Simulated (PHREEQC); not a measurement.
Dissolve 3.7 mmol/kgw CdCl2 and 3.5 mmol/kgw NaCl at 25 °C. Closed to the air; pH follows from the charge balance.

Equilibrium calculation in PHREEQC: ion-association model, wateq4f.dat.

Question: Give the saturation index SI = log(IAP/K) of Cd(OH)2 (Cd(OH)2), CdOHCl (CdOHCl), before anything precipitates. Which could form?

Answer: Cd(OH)2 -4.25; CdOHCl -2.30. All of them are undersaturated. (pH 6.12.)
